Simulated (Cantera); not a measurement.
An adiabatic, constant-pressure homogeneous reactor starts with CH₄ : O₂ : N₂ = 1 : 0.87 : 3.27 (molar parts), at 1798 K and 9.87 atm. Integrator tolerance rtol = 1e-08.

Detailed kinetics in Cantera: GRI-Mech 3.0 (53 species, 325 reactions).

Task: What does this change do: CH4 1 to 0.51 parts?

Result: 
| quantity | before | after |
|---|---|---|
| time of steepest temperature rise | 21.3 µs | 17.3 µs |
| temperature at 0.300 s | 2652 K | 3049 K |
| equilibrium temperature | 2652 K | 3049 K |
| x(CH₄) at 0.300 s | 2.27e-9 (gas-phase equilibrium 2.55e-9) | <1e-12 (gas-phase equilibrium <1e-12) |
| x(O₂) at 0.300 s | 3.66e-6 (gas-phase equilibrium 3.66e-6) | 0.00751 (gas-phase equilibrium 0.00751) |
| x(H₂O₂) at 0.300 s | 6.11e-9 (gas-phase equilibrium 6.11e-9) | 8.21e-7 (gas-phase equilibrium 8.21e-7) |
| x(CH₂CO) at 0.300 s | 5.49e-12 (gas-phase equilibrium 6.11e-12) | <1e-12 (gas-phase equilibrium <1e-12) |
| x(C₂H₆) at 0.300 s | <1e-12 (gas-phase equilibrium <1e-12) | <1e-12 (gas-phase equilibrium <1e-12) |
Above 3000 K some thermodynamic fits are extrapolated.

Task: What does this change do: pressure from 9.87 atm to 1.09 atm?

Result: 
```csv
quantity,before,after
time of steepest temperature rise,21.3 µs,0.125 ms
temperature at 0.300 s,2652 K,2589 K
equilibrium temperature,2652 K,2589 K
x(CH₄) at 0.300 s,2.27e-9 (gas-phase equilibrium 2.55e-9),3.30e-11 (gas-phase equilibrium 3.69e-11)
x(O₂) at 0.300 s,3.66e-6 (gas-phase equilibrium 3.66e-6),1.92e-5 (gas-phase equilibrium 1.92e-5)
x(H₂O₂) at 0.300 s,6.11e-9 (gas-phase equilibrium 6.11e-9),4.02e-9 (gas-phase equilibrium 4.02e-9)
x(CH₂CO) at 0.300 s,5.49e-12 (gas-phase equilibrium 6.11e-12),<1e-12 (gas-phase equilibrium <1e-12)
x(C₂H₆) at 0.300 s,<1e-12 (gas-phase equilibrium <1e-12),<1e-12 (gas-phase equilibrium <1e-12)
```
